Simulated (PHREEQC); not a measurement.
PHREEQC input (ion-association model, wateq4f.dat):

```
SOLUTION 1
  temp 25
  units mol/kgw
  pH 7 charge
  F 0.00296
  Na 0.00061
  Cl 0.00035
  C(4) 1 CO2(g) -2
END
```

Output (species under 1e-08 mol/kgw left out):

```
Initial solution 1.

-----------------------------Solution composition------------------------------

	Elements           Molality       Moles

	C(4)              3.405e-04   3.405e-04  Equilibrium with CO2(g)
	Cl                3.500e-04   3.500e-04
	F                 2.960e-03   2.960e-03
	Na                6.100e-04   6.100e-04

----------------------------Description of solution----------------------------

                                       pH  =   3.023      Charge balance
                                       pe  =   4.000
                        Activity of water  =   1.000
                 Ionic strength (mol/kgw)  =   1.599e-03
                       Mass of water (kg)  =   1.000e+00
                 Total alkalinity (eq/kg)  =  -2.700e-03
                       Total CO2 (mol/kg)  =   3.405e-04
                       Temperature (°C)  =  25.00
                  Electrical balance (eq)  =   6.529e-19
 Percent error, 100*(Cat-|An|)/(Cat+|An|)  =   0.00
                               Iterations  =  17
                                  Total H  = 1.110151e+02
                                  Total O  = 5.550690e+01

----------------------------Distribution of species----------------------------

                                               Log       Log       Log    mole V
   Species          Molality    Activity  Molality  Activity     Gamma  cm³/mol

   H+              9.895e-04   9.488e-04    -3.005    -3.023    -0.018      0.00
   H2O             5.551e+01   9.999e-01     1.744    -0.000     0.000     18.07
C(4)          3.405e-04
   CO2             3.403e-04   3.405e-04    -3.468    -3.468     0.000     (0)
   HCO3-           1.667e-07   1.596e-07    -6.778    -6.797    -0.019     (0)
Cl            3.500e-04
   Cl-             3.500e-04   3.347e-04    -3.456    -3.475    -0.019     (0)
F             2.960e-03
   HF              1.688e-03   1.688e-03    -2.773    -2.773     0.000     (0)
   F-              1.241e-03   1.186e-03    -2.906    -2.926    -0.019     (0)
   HF2-            8.039e-06   7.686e-06    -5.095    -5.114    -0.019     (0)
   H2F2            7.426e-06   7.428e-06    -5.129    -5.129     0.000     (0)
   NaF             3.980e-07   3.981e-07    -6.400    -6.400     0.000     (0)
Na            6.100e-04
   Na+             6.096e-04   5.832e-04    -3.215    -3.234    -0.019     (0)
   NaF             3.980e-07   3.981e-07    -6.400    -6.400     0.000     (0)

------------------------------Saturation indices-------------------------------

  Phase               SI** log IAP   log K(298 K,   1 atm)

  CO2(g)           -2.00     -3.47   -1.47  CO2
  H2(g)           -14.05    -17.20   -3.15  H2
  H2O(g)           -1.51     -0.00    1.51  H2O
  Halite           -8.29     -6.71    1.58  NaCl
  Nahcolite        -9.48    -10.03   -0.55  NaHCO3
  Natron          -19.26    -20.57   -1.31  Na2CO3:10H2O
  O2(g)           -55.10    -57.99   -2.89  O2
  Thermonatrite   -20.70    -20.57    0.12  Na2CO3:H2O
  Trona           -29.81    -30.60   -0.80  NaHCO3:Na2CO3:2H2O

**For a gas, SI = log10(fugacity). Fugacity = pressure * phi / 1 atm.
  For ideal gases, phi = 1.
```

This is a speciation only: nothing precipitates in the calculation. Complexes and solids missing from the database can't appear. Rows of some solids may be left out of the saturation table. The pe isn't typed and stays at its default of 4, so the indices of metals, sulfur and redox gases mean little.
